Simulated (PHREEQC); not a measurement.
Predominance of Fe at 25 °C: total Fe 0.003 mol/kgw, in an inert sodium salt; pH is set by adding NaOH or an inert acid, and the ionic strength runs from 0.11 to 0.25 mol/kgw over the map. No CO2 enters from the air. The second axis is pe, inside the stability field of water, with full redox equilibrium. The run lets Goethite, Magnetite precipitate or redissolve, and no other solid.  Each point names the form that holds most of the Fe.

All values are PHREEQC results (ion-association model, wateq4f.dat), not measurements.

**Question.** At pe = -5.5, how does the predominant form change with pH (grid from 6 to 13, step 1)?

**Answer.** Fe+2 at pH 6; Magnetite (solid) at pH 7 to 11; Goethite (solid) at pH 12 to 13.

**Question.** At pe = 3.5, how does the predominant form change with pH (grid from 1 to 13, step 1)?

**Answer.** Fe+2 at pH 1 to 3; Goethite (solid) at pH 4 to 13.

Phases and species missing from the database can't appear, and slow reactions may keep a real system off this map.  Solid Fe(OH)2 and iron metal are not in the database.
